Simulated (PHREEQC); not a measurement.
## Sulfide liquor: an equilibrium model

Solution (25 °C): 16 mmol/kgw NH4HS, 6.8 mmol/kgw NaHCO3 and 22 mmol/kgw NaAsO2. Closed to the air; pH follows from the charge balance.

Equilibrium calculation in PHREEQC: ion-association model, wateq4f.dat.

Each row changes one thing in this solution. Precipitation was switched off in this run.

```
case                                 pH  ionic strength (mol/kgw)  H2AsO3- (mol/kgw)  H3AsO3 (mol/kgw)  SI of Arsenolite (As2O3)
--------------------------------  -----  ------------------------  -----------------  ----------------  ------------------------
as made                           10.04                    0.0333             0.0128           0.00136                     -4.34
diluted 2-fold with water         10.04                    0.0168            0.00640          0.000720                     -4.90
diluted 10-fold with water         9.93                   0.00338            0.00129          0.000200                     -6.01
temperature from 25 to 80 °C       9.11                    0.0286             0.0121           0.00197                     -4.85
NH4HS left out                     9.88                    0.0304             0.0191           0.00295                     -3.67
NH4HS from 0.016 to 0.08 mol/kgw   9.40                    0.0670            1.09e-7           4.92e-8                    -13.22
NaHCO3 left out                   10.57                    0.0228             0.0140          0.000451                     -5.31
```

Away from 25 °C the constants follow the database's enthalpies or fits; those with neither stay at their 25 °C values. The polysulfide entries of wateq4f.dat were taken out for this run.
